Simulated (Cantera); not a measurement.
An adiabatic, constant-pressure homogeneous reactor starts with C₂H₄ : O₂ : N₂ = 1 : 3.3 : 12 (molar parts), at 1750 K and 1.10 bar.

Model: GRI-Mech 3.0 (53 species, 325 reactions), integrated in Cantera. GRI-Mech 3.0 was tuned for natural gas; its chemistry of ethylene as a main component is partial and can be far from experiment.

One state of this run: T (K) = 2882; x C₂H₄ = <1e-12; x O₂ = 0.0359; x OH = 0.0236; x NO₂ = 4.35e-6; x H₂ = 0.0128. x: mole fraction; the columns are a selection and need not sum to one.

Task: Which value of t (s) does it belong to?
A. 0.000145
B. 2.95e-5
C. 6.00e-6
D. 0.0172

Result: D, 0.0172
